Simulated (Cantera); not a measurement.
What does this Cantera script print?

```python
import numpy as np
import cantera as ct

gas_names = """
    HBO2 OH O3
""".split()
cond_names = """
    B(b) B(L)
""".split()


# ... load() reads the species with a 1 bar reference pressure and builds the phases ...
species = {s.name: s for s in load("nasa_gas.yaml", gas_names) + load("nasa_condensed.yaml", cond_names)}
# Each term lists the table entries of one substance; the one whose range holds T is used.
reactions = {
    '3 HBO2(g) = 3 OH(g) + 3 B + O3(g)':
        [(-3, ['HBO2']), (3, ['OH']), (3, ['B(b)', 'B(L)']), (1, ['O3'])],
}


def pick(names, T):
    return next(species[n] for n in names if species[n].thermo.min_temp <= T <= species[n].thermo.max_temp)


results = []
for label, terms in reactions.items():
    print(label)
    print("     T/K   dH/kJ  dS/(J/K)   dG/kJ   log10 K")
    for T in [300, 925, 1000, 1075, 1150, 1225]:
        used = [(nu, pick(names, T)) for nu, names in terms]
        dH = sum(nu * s.thermo.h(T) for nu, s in used) / 1e6
        dS = sum(nu * s.thermo.s(T) for nu, s in used) / 1e3
        dG = dH - T * dS / 1e3
        logK = -dG * 1e6 / (ct.gas_constant * T * np.log(10))
        results.append((label, T, dH, dS, dG, logK, [s.name for _, s in used]))
        print(f"{T:8g} {dH:8.1f} {dS:8.1f} {dG:8.1f} {logK:8.2f}")
```

Output:

```
3 HBO2(g) = 3 OH(g) + 3 B + O3(g)
     T/K   dH/kJ  dS/(J/K)   dG/kJ   log10 K
     300   1941.8     88.7   1915.2  -333.46
     925   1961.8    126.2   1845.1  -104.19
    1000   1963.6    128.0   1835.6   -95.88
    1075   1965.3    129.7   1825.9   -88.72
    1150   1967.0    131.1   1816.2   -82.49
    1225   1968.5    132.5   1806.3   -77.02
```

Source: NASA polynomial tables (part measured, part estimated), evaluated in Cantera. Condensed species are held in their standard states even where they would react or evaporate.
